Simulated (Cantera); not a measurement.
Feed: 1 mol CO, 2.5 mol NH3, held at 170000 Pa.

Method: chemical equilibrium by Gibbs-energy minimisation in Cantera with the NASA 1993 tables (ideal gas, pure condensed phases). Candidate condensed phases: C, C6H6, C7H8, C8H18, H2O; 136 gas species. Equilibrium is a limit: real reactors are often held back by kinetics, nucleation or transport.

### Question
Which condensed phases are stable at each of these points (T (°C)): 450, 550, 650, 750, 850, 950, 1050, 1150?

### Answer
| T (°C) | condensed phases | C condensed (%) |
|---|---|---|
| 450 | gas only | 0.0 |
| 550 | gas only | 0.0 |
| 650 | C(graphite) | 8.6 |
| 750 | C(graphite) | 1.6 |
| 850 | gas only | 0.0 |
| 950 | gas only | 0.0 |
| 1050 | gas only | 0.0 |
| 1150 | gas only | 0.0 |

From 450 °C to 550 °C nothing is condensed. From 650 °C to 750 °C the condensed part is C(graphite). From 850 °C to 1150 °C nothing is condensed.
